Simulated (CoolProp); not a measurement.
A single-stage vapour-compression cycle with the fluid: evaporating at 309.15 K (dew point), condensing at 330.15 K (bubble point), superheat 0 K, subcooling 8 K, compressor efficiency 0.7, no pressure losses. The same conditions are run with several fluids, on thermodynamics alone (safety and materials aside).

Model: reference Helmholtz-energy equation of state of each fluid (isopentane: Lemmon 2006; dimethyl carbonate: Zhou 2011; n-heptane: Span 2003; R245ca: Zhou 2016; n-butane: Bücker 2006; acetone: Lemmon 2006), in CoolProp.

```csv
fluid,cooling COP,pressure ratio,discharge temperature (K),refrigerating effect (kJ/kg),volumetric capacity (kJ/m³)
isopentane,9.99,1.89,330.1,306,1210
dimethyl carbonate,10.2,2.49,340.2,388,170
n-heptane,10.1,2.43,330.2,328,133
R245ca,10.00,1.99,331.1,180,1490
n-butane,9.87,1.75,331.4,317,2670
acetone,10.1,2.16,346.2,494,559
```

The compression ends wet for: isopentane; n-heptane.
